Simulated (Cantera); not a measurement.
A perfectly stirred reactor is fed with C2H6 : O2 : N2 = 1 : 3.5 : 13.2 (molar parts), at 940000 Pa; it is adiabatic with a 725 K inlet, and is followed from long to short residence time, starting on the burning branch (τ in s: 0.029, 0.015, 0.0079, 0.0041, 0.0022, 0.0011, 0.00059, 0.00031, 0.00016, 8.5e-05, 4.4e-05).

Detailed kinetics in Cantera: GRI-Mech 3.0 (53 species, 325 reactions).

One state of this run: T (K) = 2530; x C2H6 = 9.79e-8; x O2 = 0.00723; x HO2 = 2.76e-6; x H = 0.000648; x CO2 = 0.0923; x N2O = 7.04e-7; x C2H2 = 5.07e-7. x: mole fraction; the columns are a selection and need not sum to one.

Q: Which value of τ (s) does it belong to?
A) 0.00016
B) 0.00031
C) 0.029
D) 0.015

A: D, 0.015
